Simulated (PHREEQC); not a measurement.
Synthetic water in mg/L, 25 °C, pH 3.28, pe 11.6: Na 1360; K 248; Ca 589; Mg 8.12; Cl 1390; S(6) as SO4 2790; Cu(2) 5.3; Pb 144; Mn(2) 36.2.

Valence states are taken as typed.

Computed with PHREEQC (ion-association model, phreeqc.dat).

Problem. Give the saturation index SI = log(IAP/K) of Pb(OH)2 (Pb(OH)2), Sylvite (KCl), Anglesite (PbSO4), Halite (NaCl), Gypsum (CaSO4:2H2O), before anything precipitates. Which could form?

Solution. Pb(OH)2 -5.70; Sylvite -4.77; Anglesite +1.55; Halite -4.45; Gypsum +0.02. Supersaturated: Anglesite, Gypsum. (pH 3.28.)
